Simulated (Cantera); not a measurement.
Standard-state values (1 bar) from the NASA 1993 polynomials, evaluated with Cantera. Values are per mole of reaction as written; species without (g) are pure solids or liquids, kept so even where they would boil at 1 bar. VN, VO: taken at fixed stoichiometry.

3 VO + NH3(g) + 2 N(g) → 3 VN + 3 OH(g), with ΔH° = -137.5 kJ and ΔS° = 46.4 J/K at 300 K.

Task: How far is the shortcut ΔG° ≈ ΔH°(300 K) − T·ΔS°(300 K) from the full temperature-dependent value at 1050, 1150, 1250, 1350, 1450, 1550 K?

Result: 
| T (K) | shortcut (kJ) | full (kJ) | difference (kJ) | difference in log10 K |
|---|---|---|---|---|
| 1050 | -186.2 | -179.0 | -7.2 | 0.36 |
| 1150 | -190.9 | -181.6 | -9.2 | 0.42 |
| 1250 | -195.5 | -184.0 | -11.5 | 0.48 |
| 1350 | -200.2 | -186.1 | -14.1 | 0.55 |
| 1450 | -204.8 | -187.9 | -16.9 | 0.61 |
| 1550 | -209.4 | -189.5 | -19.9 | 0.67 |
The shortcut ignores the heat-capacity change of the reaction.
